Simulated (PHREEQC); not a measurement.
PHREEQC input (ion-association model, wateq4f.dat):

```
SOLUTION 1
  temp 57
  units mmol/kgw
  pH 7 charge
  F 6.35
  Li 6.2
  N(-3) 0.15
END
```

Output (species under 1e-12 mol/kgw left out):

```
Initial solution 1.

-----------------------------Solution composition------------------------------

	Elements           Molality       Moles

	F                 6.350e-03   6.350e-03
	Li                6.200e-03   6.200e-03
	N(-3)             1.500e-04   1.500e-04

----------------------------Description of solution----------------------------

                                       pH  =   6.708      Charge balance
                                       pe  =   4.000
                        Activity of water  =   1.000
                 Ionic strength (mol/kgw)  =   6.347e-03
                       Mass of water (kg)  =   1.000e+00
                 Total alkalinity (eq/kg)  =   3.008e-19
                       Temperature (°C)  =  57.00
                  Electrical balance (eq)  =  -3.908e-18
 Percent error, 100*(Cat-|An|)/(Cat+|An|)  =  -0.00
                               Iterations  =   4
                                  Total H  = 1.110130e+02
                                  Total O  = 5.550622e+01

----------------------------Distribution of species----------------------------

                                               Log       Log       Log    mole V
   Species          Molality    Activity  Molality  Activity     Gamma  cm³/mol

   OH-             4.416e-07   4.032e-07    -6.355    -6.395    -0.040     (0)
   H+              2.121e-07   1.958e-07    -6.673    -6.708    -0.035      0.00
   H2O             5.551e+01   9.998e-01     1.744    -0.000     0.000     18.30
F             6.350e-03
   F-              6.347e-03   5.794e-03    -2.197    -2.237    -0.040     (0)
   HF              3.128e-06   3.133e-06    -5.505    -5.504     0.001     (0)
   HF2-            8.721e-08   7.962e-08    -7.059    -7.099    -0.040     (0)
   H2F2            7.531e-12   7.542e-12   -11.123   -11.123     0.001     (0)
Li            6.200e-03
   Li+             6.200e-03   5.690e-03    -2.208    -2.245    -0.037     (0)
N(-3)         1.500e-04
   NH4+            1.470e-04   1.344e-04    -3.833    -3.872    -0.039     (0)
   NH3             2.986e-06   2.986e-06    -5.525    -5.525     0.000     (0)

------------------------------Saturation indices-------------------------------

  Phase               SI** log IAP   log K(330 K,   1 atm)

  H2(g)           -21.42    -24.69   -3.27  H2
  H2O(g)           -0.76     -0.00    0.76  H2O
  NH3(g)           -6.71     -5.52    1.19  NH3
  O2(g)           -30.62    -33.67   -3.06  O2

**For a gas, SI = log10(fugacity). Fugacity = pressure * phi / 1 atm.
  For ideal gases, phi = 1.
```

No solid was allowed to form. Complexes and solids missing from the database can't appear. Constants without temperature data keep their 25 °C values here. Rows of some solids may be left out of the saturation table. The pe isn't typed and stays at its default of 4, so the indices of metals, sulfur and redox gases mean little. Solids whose constants lack an enthalpy keep their 25 °C log K in the table.
